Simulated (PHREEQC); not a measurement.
Predominance of Ca at 25 °C: total Ca 3e-06 mol/kgw, Cl 0.026, in an inert sodium salt; pH is set by adding NaOH or an inert acid, and the ionic strength runs from 0.088 to 0.71 mol/kgw over the map. No CO2 enters from the air. The second axis is log10 of total P in mol/kgw; Ca is present as Ca, under 0.21 atm of O2. Solids allowed: Portlandite, Hydroxyapatite. Others were left out.  Each point names the form that holds most of the Ca.

Equilibrium calculation in PHREEQC: ion-association model, wateq4f.dat.

```
log total P | pH from 1 to 13 in steps of 0.75
  -1.2 | A  A  A  A  A  A  A  A  D  D  B  B  B  B  B  B  B
 -1.53 | A  A  A  A  A  A  A  A  A  D  B  B  B  B  B  B  B
 -1.87 | A  A  A  A  A  A  A  A  A  A  A  B  B  B  B  B  B
  -2.2 | A  A  A  A  A  A  A  A  A  A  A  B  B  B  B  B  B
 -2.53 | A  A  A  A  A  A  A  A  A  A  A  B  B  B  B  B  B
 -2.87 | A  A  A  A  A  A  A  A  A  A  A  A  B  B  B  B  B
  -3.2 | A  A  A  A  A  A  A  A  A  A  A  A  B  B  B  B  C
 -3.53 | A  A  A  A  A  A  A  A  A  A  A  A  A  C  B  C  C
 -3.87 | A  A  A  A  A  A  A  A  A  A  A  A  A  C  C  C  C
  -4.2 | A  A  A  A  A  A  A  A  A  A  A  A  A  C  C  C  C
 -4.53 | A  A  A  A  A  A  A  A  A  A  A  A  A  A  C  C  C
 -4.87 | A  A  A  A  A  A  A  A  A  A  A  A  A  A  C  C  C
  -5.2 | A  A  A  A  A  A  A  A  A  A  A  A  A  A  C  C  C
```

Key: A = Ca+2, B = CaPO4-, C = Hydroxyapatite (solid), D = CaHPO4 (aq).

Phases and species missing from the database can't appear, and slow reactions may keep a real system off this map. H3PO4, which wateq4f.dat lacks, is added to it with the constant of phreeqc.dat.
